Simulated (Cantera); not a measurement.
Input (Python, Cantera) and output of one run.

```python
import numpy as np
import cantera as ct

gas_names = [...]  # 47 gases of nasa_gas.yaml made of Cl, H, N, O, Si
cond_names = """
    H2O(s) H2O(L) NH4CL(a) NH4CL(b) Si(cr) Si(L) SiO2(Lqz) SiO2(hqz) SiO2(L) Si2N2O(s) Si3N4(a)
""".split()


# ... load() reads the species with a 1 bar reference pressure and builds the phases ...
atoms = {
    'SiH2Cl2': {'Si': 1, 'H': 2, 'CL': 2},
    'NO': {'N': 1, 'O': 1},
}
top_T = {'Si2N2O(s)': 2100, 'Si3N4(a)': 2400}  # K; cautious upper limits of use, not melting points


# ... equilibrate(T, P, feed) seeds the gas with the atoms and calls Mixture.equilibrate('TP', solver="vcs", rtol=1e-11, max_steps=5000) ...
results = []
feed = {'SiH2Cl2': 1, 'NO': 6.2}  # mol
for P in [5, 26, 140, 710, 3700, 19000, 100000]:
    for T in [1498, 1573, 1648, 1723, 1798, 1873, 1948, 2023, 2098, 2173]:
        mix = equilibrate(T, P, feed)
        results.append((T, P, feed, dict(zip(mix.species_names, mix.species_moles))))

for T, P, feed, n in results:
    print(f"{T:7g} {P:10.4g}  " + (" + ".join(c for c in cond_names if n.get(c, 0) > 1e-12) or "gas only"))
```

It prints:

```
   1498          5  SiO2(hqz)
   1573          5  SiO2(hqz)
   1648          5  SiO2(hqz)
   1723          5  SiO2(L)
   1798          5  SiO2(L)
   1873          5  SiO2(L)
   1948          5  SiO2(L)
   2023          5  gas only
   2098          5  gas only
   2173          5  gas only
   1498         26  SiO2(hqz)
   1573         26  SiO2(hqz)
   1648         26  SiO2(hqz)
   1723         26  SiO2(L)
   1798         26  SiO2(L)
   1873         26  SiO2(L)
   1948         26  SiO2(L)
   2023         26  SiO2(L)
   2098         26  SiO2(L)
   2173         26  gas only
   1498        140  SiO2(hqz)
   1573        140  SiO2(hqz)
   1648        140  SiO2(hqz)
   1723        140  SiO2(L)
   1798        140  SiO2(L)
   1873        140  SiO2(L)
   1948        140  SiO2(L)
   2023        140  SiO2(L)
   2098        140  SiO2(L)
   2173        140  SiO2(L)
   1498        710  SiO2(hqz)
   1573        710  SiO2(hqz)
   1648        710  SiO2(hqz)
   1723        710  SiO2(L)
   1798        710  SiO2(L)
   1873        710  SiO2(L)
   1948        710  SiO2(L)
   2023        710  SiO2(L)
   2098        710  SiO2(L)
   2173        710  SiO2(L)
   1498       3700  SiO2(hqz)
   1573       3700  SiO2(hqz)
   1648       3700  SiO2(hqz)
   1723       3700  SiO2(L)
   1798       3700  SiO2(L)
   1873       3700  SiO2(L)
   1948       3700  SiO2(L)
   2023       3700  SiO2(L)
   2098       3700  SiO2(L)
   2173       3700  SiO2(L)
   1498    1.9e+04  SiO2(hqz)
   1573    1.9e+04  SiO2(hqz)
   1648    1.9e+04  SiO2(hqz)
   1723    1.9e+04  SiO2(L)
   1798    1.9e+04  SiO2(L)
   1873    1.9e+04  SiO2(L)
   1948    1.9e+04  SiO2(L)
   2023    1.9e+04  SiO2(L)
   2098    1.9e+04  SiO2(L)
   2173    1.9e+04  SiO2(L)
   1498      1e+05  SiO2(hqz)
   1573      1e+05  SiO2(hqz)
   1648      1e+05  SiO2(hqz)
   1723      1e+05  SiO2(L)
   1798      1e+05  SiO2(L)
   1873      1e+05  SiO2(L)
   1948      1e+05  SiO2(L)
   2023      1e+05  SiO2(L)
   2098      1e+05  SiO2(L)
   2173      1e+05  SiO2(L)
```

Equilibrium computed with Cantera from the NASA thermochemical tables; the gas is ideal and each condensed phase is pure. The tables' values for SiCl3 are old estimates. The tables hold silica as quartz up to 1696 K and as liquid above; real silica turns to tridymite and cristobalite and melts near 1996 K.
